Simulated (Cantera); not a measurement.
Cantera with NASA thermochemical tables; ideal gases at 1 bar, condensed phases pure. Values are per mole of reaction as written; species without (g) are pure solids or liquids, kept so even where they would boil at 1 bar.

2 CsCl + N2(g) + 4 H2(g) = 2 NH4Cl + 2 Cs(g)

```json
[
 {"T (K)": "300", "ΔH° (kJ)": "(withheld)", "ΔS° (J/K)": "(withheld)", "ΔG° (kJ)": "(withheld)", "log10 K": "(withheld)"},
 {"T (K)": "350", "ΔH° (kJ)": "408.1", "ΔS° (J/K)": "-380.1", "ΔG° (kJ)": "541.1", "log10 K": "-80.76"},
 {"T (K)": "375", "ΔH° (kJ)": "407.7", "ΔS° (J/K)": "-381.3", "ΔG° (kJ)": "550.7", "log10 K": "-76.70"},
 {"T (K)": "400", "ΔH° (kJ)": "407.4", "ΔS° (J/K)": "-382.1", "ΔG° (kJ)": "560.2", "log10 K": "-73.15"},
 {"T (K)": "425", "ΔH° (kJ)": "407.3", "ΔS° (J/K)": "-382.4", "ΔG° (kJ)": "569.8", "log10 K": "-70.03"},
 {"T (K)": "450", "ΔH° (kJ)": "(withheld)", "ΔS° (J/K)": "(withheld)", "ΔG° (kJ)": "(withheld)", "log10 K": "(withheld)"}
]
```

Task: What belongs in the gaps?

Result: 
- 300, ΔH° (kJ): 409.5
- 300, ΔS° (J/K): -375.8
- 300, ΔG° (kJ): 522.2
- 300, log10 K: -90.93
- 450, ΔH° (kJ): 407.3
- 450, ΔS° (J/K): -382.3
- 450, ΔG° (kJ): 579.3
- 450, log10 K: -67.24
